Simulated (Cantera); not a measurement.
An adiabatic, constant-pressure homogeneous reactor starts with C2H4 : O2 : N2 : H2O = 1 : 1.88 : 7.05 : 0.52 (molar parts), equivalence ratio 1.6, at 1375 K and 100000 Pa. Integrator tolerance rtol = 1e-08.

Computed with Cantera and GRI-Mech 3.0 (53 species, 325 reactions). GRI-Mech 3.0 was tuned for natural gas; its chemistry of ethylene as a main component is partial and can be far from experiment.

### Question
What does this change do: constant volume in place of constant pressure?

### Answer
```csv
quantity,before,after
time of steepest temperature rise,57.8 µs,52.9 µs
temperature at 0.300 s,2733 K,2962 K
equilibrium temperature,2733 K,2962 K
x(C2H4) at 0.300 s,<1e-12 (gas-phase equilibrium <1e-12),<1e-12 (gas-phase equilibrium <1e-12)
x(O2) at 0.300 s,0.00130 (gas-phase equilibrium 0.00130),0.00253 (gas-phase equilibrium 0.00253)
x(H2O) at 0.300 s,0.137 (gas-phase equilibrium 0.137),0.129 (gas-phase equilibrium 0.129)
x(CH2O) at 0.300 s,3.32e-9 (gas-phase equilibrium 3.32e-9),8.47e-9 (gas-phase equilibrium 8.47e-9)
x(H2O2) at 0.300 s,5.51e-8 (gas-phase equilibrium 5.51e-8),1.65e-7 (gas-phase equilibrium 1.65e-7)
x(N2O) at 0.300 s,1.12e-7 (gas-phase equilibrium 1.12e-7),3.32e-7 (gas-phase equilibrium 3.32e-7)
```

### Question
What does this change do: pressure from 100000 Pa to 790000 Pa?

### Answer
```csv
quantity,before,after
time of steepest temperature rise,57.8 µs,23.7 µs
temperature at 0.300 s,2733 K,2837 K
equilibrium temperature,2733 K,2837 K
x(C2H4) at 0.300 s,<1e-12 (gas-phase equilibrium <1e-12),<1e-12 (gas-phase equilibrium <1e-12)
x(O2) at 0.300 s,0.00130 (gas-phase equilibrium 0.00130),0.000417 (gas-phase equilibrium 0.000417)
x(H2O) at 0.300 s,0.137 (gas-phase equilibrium 0.137),0.145 (gas-phase equilibrium 0.145)
x(CH2O) at 0.300 s,3.32e-9 (gas-phase equilibrium 3.32e-9),2.63e-8 (gas-phase equilibrium 2.63e-8)
x(H2O2) at 0.300 s,5.51e-8 (gas-phase equilibrium 5.51e-8),1.11e-7 (gas-phase equilibrium 1.11e-7)
x(N2O) at 0.300 s,1.12e-7 (gas-phase equilibrium 1.12e-7),2.09e-7 (gas-phase equilibrium 2.09e-7)
```
